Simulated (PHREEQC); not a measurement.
Solution (25 °C): 0.00045 mol H2SeO3, 0.0017 mol NaOH and 0.00063 mol FeCl3 per kg of water. Closed to the air; pH follows from the charge balance.

Computed with PHREEQC (ion-association model, wateq4f.dat).

Question: Give the saturation index SI = log(IAP/K) of Goethite (FeOOH), Hematite (Fe2O3), Fe(OH)3(a) (Fe(OH)3), Fe2(SeO3)3 (Fe2(SeO3)3), before anything precipitates. Which could form?

Answer: Goethite +8.63; Hematite +19.26; Fe(OH)3(a) +2.73; Fe2(SeO3)3 -0.52. Supersaturated: Goethite, Hematite, Fe(OH)3(a). (pH 5.20.)

A positive SI says that a solid can form, not how fast.
